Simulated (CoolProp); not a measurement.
The fluid at 293.15 K and 0.00707 MPa is throttled through a valve to 0.00222 MPa with no heat exchange. The same conditions are run with several fluids, on thermodynamics alone (safety and materials aside).

The numbers come from the reference Helmholtz-energy equation of state of each fluid (tetrahydrofuran: Fiedler 2023; R1123: Akasaka 2020; R1234ze(E): Thol 2016; R1336mzz(E): Akasaka 2023; isohexane: Lemmon 2006) in CoolProp.

```json
[
 {"fluid": "tetrahydrofuran", "temperature change (K)": "-0.2", "final density (kg/m³)": "0.0658"},
 {"fluid": "R1123", "temperature change (K)": "-0.1", "final density (kg/m³)": "___"},
 {"fluid": "R1234ze(E)", "temperature change (K)": "-0.1", "final density (kg/m³)": "0.104"},
 {"fluid": "R1336mzz(E)", "temperature change (K)": "-0.1", "final density (kg/m³)": "___"},
 {"fluid": "isohexane", "temperature change (K)": "-0.2", "final density (kg/m³)": "___"}
]
```

Task: Complete the blanks.

Result: 
- R1123, final density (kg/m³): 0.0747
- R1336mzz(E), final density (kg/m³): 0.150
- isohexane, final density (kg/m³): 0.0787
